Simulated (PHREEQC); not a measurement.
A solution holds 9.5e-06 mol/kgw NaHSO4, 0.002 mol/kgw K2CO3 and 0.0029 mol/kgw NaAlO2, at 25 °C. Closed to the air; pH follows from the charge balance.

The numbers come from PHREEQC with the ion-association model, wateq4f.dat.

Give the saturation index SI = log(IAP/K) of Gibbsite (Al(OH)3), Al(OH)3(a) (Al(OH)3), Boehmite (AlOOH), Nahcolite (NaHCO3), before anything precipitates. Which could form?

Gibbsite +1.32; Al(OH)3(a) -1.37; Boehmite +0.84; Nahcolite -5.37. Supersaturated: Gibbsite, Boehmite. (pH 10.66.)

A positive SI says that a solid can form, not how fast.
